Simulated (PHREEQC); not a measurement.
PHREEQC input (ion-association model, wateq4f.dat):

```
SOLUTION 1
  temp 75
  units mmol/kgw
  pH 7 charge
  As(5) 4.3
  C(4) 12
  Na 12
  S(6) 0.41
  Cu(2) 0.41
END
```

Output (species under 1e-08 mol/kgw left out):

```
Initial solution 1.

-----------------------------Solution composition------------------------------

	Elements           Molality       Moles

	As(5)             4.300e-03   4.300e-03
	C(4)              1.200e-02   1.200e-02
	Cu(2)             4.100e-04   4.100e-04
	Na                1.200e-02   1.200e-02
	S(6)              4.100e-04   4.100e-04

----------------------------Description of solution----------------------------

                                       pH  =   6.327      Charge balance
                                       pe  =   4.000
                        Activity of water  =   1.000
                 Ionic strength (mol/kgw)  =   1.361e-02
                       Mass of water (kg)  =   1.000e+00
                 Total alkalinity (eq/kg)  =   7.700e-03
                       Total CO2 (mol/kg)  =   1.200e-02
                       Temperature (°C)  =  75.00
                  Electrical balance (eq)  =   1.399e-13
 Percent error, 100*(Cat-|An|)/(Cat+|An|)  =   0.00
                               Iterations  =  10
                                  Total H  = 1.110266e+02
                                  Total O  = 5.555569e+01

----------------------------Distribution of species----------------------------

                                               Log       Log       Log    mole V
   Species          Molality    Activity  Molality  Activity     Gamma  cm³/mol

   H+              5.267e-07   4.709e-07    -6.278    -6.327    -0.049      0.00
   OH-             4.733e-07   4.142e-07    -6.325    -6.383    -0.058     (0)
   H2O             5.551e+01   9.995e-01     1.744    -0.000     0.000     18.48
As(5)         4.300e-03
   H2AsO4-         3.407e-03   2.990e-03    -2.468    -2.524    -0.057     (0)
   HAsO4-2         8.923e-04   5.294e-04    -3.049    -3.276    -0.227     (0)
   H3AsO4          4.218e-07   4.231e-07    -6.375    -6.374     0.001     (0)
   AsO4-3          2.338e-08   7.224e-09    -7.631    -8.141    -0.510     (0)
C(4)          1.200e-02
   HCO3-           6.247e-03   5.512e-03    -2.204    -2.259    -0.054     (0)
   CO2             5.434e-03   5.451e-03    -2.265    -2.264     0.001     (0)
   CuCO3           1.696e-04   1.701e-04    -3.771    -3.769     0.001     (0)
   CuHCO3+         1.137e-04   9.977e-05    -3.944    -4.001    -0.057     (0)
   NaHCO3          3.246e-05   3.256e-05    -4.489    -4.487     0.001     (0)
   NaCO3-          1.686e-06   1.488e-06    -5.773    -5.828    -0.054     (0)
   CO3-2           1.447e-06   8.773e-07    -5.840    -6.057    -0.217     (0)
   Cu(CO3)2-2      3.167e-07   1.879e-07    -6.499    -6.726    -0.227     (0)
Cu(2)         4.100e-04
   CuCO3           1.696e-04   1.701e-04    -3.771    -3.769     0.001     (0)
   CuHCO3+         1.137e-04   9.977e-05    -3.944    -4.001    -0.057     (0)
   Cu+2            5.899e-05   3.611e-05    -4.229    -4.442    -0.213     (0)
   Cu2(OH)2+2      3.042e-05   1.805e-05    -4.517    -4.744    -0.227     (0)
   Cu(OH)2         3.389e-06   3.399e-06    -5.470    -5.469     0.001     (0)
   CuSO4           2.314e-06   2.321e-06    -5.636    -5.634     0.001     (0)
   CuOH+           8.738e-07   7.665e-07    -6.059    -6.115    -0.057     (0)
   Cu(CO3)2-2      3.167e-07   1.879e-07    -6.499    -6.726    -0.227     (0)
Na            1.200e-02
   Na+             1.195e-02   1.050e-02    -1.923    -1.979    -0.056     (0)
   NaHCO3          3.246e-05   3.256e-05    -4.489    -4.487     0.001     (0)
   NaSO4-          1.833e-05   1.618e-05    -4.737    -4.791    -0.054     (0)
   NaCO3-          1.686e-06   1.488e-06    -5.773    -5.828    -0.054     (0)
S(6)          4.100e-04
   SO4-2           3.893e-04   2.342e-04    -3.410    -3.630    -0.221     (0)
   NaSO4-          1.833e-05   1.618e-05    -4.737    -4.791    -0.054     (0)
   CuSO4           2.314e-06   2.321e-06    -5.636    -5.634     0.001     (0)
   HSO4-           4.337e-08   3.812e-08    -7.363    -7.419    -0.056     (0)

------------------------------Saturation indices-------------------------------

  Phase               SI** log IAP   log K(348 K,   1 atm)

  Antlerite         0.06      8.35    8.29  Cu3(OH)4SO4
  As2O5(cr)       -20.18    -12.75    7.43  As2O5
  Azurite           6.96      7.46    0.50  Cu3(OH)2(CO3)2
  Brochantite       1.22     16.56   15.34  Cu4(OH)6SO4
  Chalcanthite     -5.59     -8.07   -2.49  CuSO4:5H2O
  CO2(g)           -0.39     -2.26   -1.87  CO2
  Cu(OH)2           1.18      8.21    7.03  Cu(OH)2
  Cu3(AsO4)2:6w     5.51    -29.61  -35.12  Cu3(AsO4)2:6H2O
  CuCO3            -0.87    -10.50   -9.63  CuCO3
  CuOCuSO4         -7.65      0.14    7.79  CuO:CuSO4
  CuSO4            -9.17     -8.07    1.10  CuSO4
  H2(g)           -20.65    -23.99   -3.34  H2
  H2O(g)           -0.40     -0.00    0.40  H2O
  Langite           3.94     16.56   12.62  Cu4(OH)6SO4:H2O
  Malachite         4.77      7.84    3.07  Cu2(OH)2CO3
  Mirabilite       -8.47     -7.59    0.88  Na2SO4:10H2O
  Nahcolite        -4.08     -4.24   -0.16  NaHCO3
  Natron          -10.36    -10.02    0.35  Na2CO3:10H2O
  O2(g)           -27.48    -30.58   -3.10  O2
  Tenorite          2.20      8.21    6.02  CuO
  Thenardite       -7.35     -7.59   -0.24  Na2SO4
  Thermonatrite    -9.84    -10.01   -0.17  Na2CO3:H2O
  Trona           -11.56    -14.25   -2.69  NaHCO3:Na2CO3:2H2O

**For a gas, SI = log10(fugacity). Fugacity = pressure * phi / 1 atm.
  For ideal gases, phi = 1.
```

This is a speciation only: nothing precipitates in the calculation. The solution is supersaturated, for example in Malachite, Cu(OH)2, so a real one may precipitate; this is no full list. Constants without temperature data keep their 25 °C values here. The database has no arsenate complexes of Cu. Rows of some solids may be left out of the saturation table. The pe isn't typed and stays at its default of 4, so the indices of metals, sulfur and redox gases mean little. Solids whose constants lack an enthalpy keep their 25 °C log K in the table.
